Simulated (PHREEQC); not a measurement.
PHREEQC input (Pitzer model, pitzer.dat):

```
SOLUTION 1
  temp 20
  units mol/kgw
  pH 7 charge
  S(6) 0.0046
  Cl 0.1785
  Na 0.0085
  K 0.17
END
```

Output (species under 1e-10 mol/kgw left out):

```
Initial solution 1.

-----------------------------Solution composition------------------------------

	Elements           Molality       Moles

	Cl                1.785e-01   1.785e-01
	K                 1.700e-01   1.700e-01
	Na                8.500e-03   8.500e-03
	S(6)              4.600e-03   4.600e-03

----------------------------Description of solution----------------------------

                                       pH  =   2.183      Charge balance
                                       pe  =   4.000
    Specific Conductance (µS/cm,  20°C)  = 21188
                        Density (g/cm³)  =   1.00688
                               Volume (L)  =   1.00670
                        Activity of water  =   0.994
                 Ionic strength (mol/kgw)  =   1.910e-01
                       Mass of water (kg)  =   1.000e+00
                 Total alkalinity (eq/kg)  =  -9.200e-03
                       Temperature (°C)  =  20.00
                  Electrical balance (eq)  =  -3.041e-13
 Percent error, 100*(Cat-|An|)/(Cat+|An|)  =  -0.00
                               Iterations  =  17
                         Gamma iterations  =   3
                      Osmotic coefficient  =   0.91157
                         Density of water  =   0.99820
                                  Total H  = 1.110216e+02
                                  Total O  = 5.552462e+01

----------------------------Distribution of species----------------------------

                                                    MacInnes  MacInnes
                                MacInnes       Log       Log       Log    mole V
   Species          Molality    Activity  Molality  Activity     Gamma  cm³/mol

   H+              8.527e-03   6.563e-03    -2.069    -2.183    -0.114      0.00
   H2O             5.551e+01   9.939e-01     1.744    -0.003     0.000     18.05
Cl            1.785e-01
   Cl-             1.785e-01   1.287e-01    -0.748    -0.891    -0.142     18.27
K             1.700e-01
   K+              1.700e-01   1.226e-01    -0.770    -0.911    -0.142      9.16
Na            8.500e-03
   Na+             8.500e-03   6.256e-03    -2.071    -2.204    -0.133     -1.21
S(6)          4.600e-03
   SO4-2           3.927e-03   8.717e-04    -2.406    -3.060    -0.654     15.80
   HSO4-           6.728e-04   4.749e-04    -3.172    -3.323    -0.151     40.26

------------------------------Saturation indices-------------------------------

  Phase               SI** log IAP   log K(293 K,   1 atm)

  Arcanite         -2.93     -4.88   -1.95  K2SO4
  Glaserite        -7.18    -11.06   -3.88  NaK3(SO4)2
  H2O(g)           -1.64     -0.00    1.63  H2O
  Halite           -4.66     -3.09    1.57  NaCl
  Mirabilite       -6.03     -7.49   -1.46  Na2SO4:10H2O
  Misenite        -31.00    -41.81  -10.81  K8H6(SO4)7
  Sylvite          -2.65     -1.80    0.84  KCl
  Thenardite       -7.19     -7.47   -0.28  Na2SO4

**For a gas, SI = log10(fugacity). Fugacity = pressure * phi / 1 atm.
  For ideal gases, phi = 1.
```

No solid was allowed to form. Rows of some solids may be left out of the saturation table. The pe isn't typed and stays at its default of 4, so the indices of metals, sulfur and redox gases mean little.
